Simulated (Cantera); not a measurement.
## Reactions in the system N-O-V

Cantera with NASA thermochemical tables; ideal gases at 1 bar, condensed phases pure. Values are per mole of reaction as written; species without (g) are pure solids or liquids, kept so even where they would boil at 1 bar. VN, VO: taken at fixed stoichiometry.

2 VN + 3 O2(g) → 2 VO + 2 NO2(g)

```tsv
T (K)	ΔH° (kJ)	ΔS° (J/K)	ΔG° (kJ)	log10 K
300	-360.9	-131.5	-321.4	55.96
1250	-351.0	-119.6	-201.5	8.42
1350	-349.1	-118.1	-189.6	7.33
1450	-347.0	-116.7	-177.8	6.41
1550	-344.9	-115.3	-166.2	5.60
1650	-342.7	-113.9	-154.8	4.90
1750	-340.3	-112.5	-143.4	4.28
```

VN + 7 VO2(g) → 4 V2O3 + NO2(g)

```
T (K)  ΔH° (kJ)  ΔS° (J/K)  ΔG° (kJ)  log10 K
-----  --------  ---------  --------  -------
300     -2995.2    -1260.6   -2617.0   455.65
1250    -2851.9    -1054.2   -1534.2    64.11
1350    -2833.0    -1039.7   -1429.5    55.31
1450    -2813.1    -1025.4   -1326.2    47.77
1550    -2792.1    -1011.4   -1224.4    41.26
1650    -2769.9     -997.6   -1123.9    35.58
1750    -2746.7     -983.9   -1024.9    30.59
```
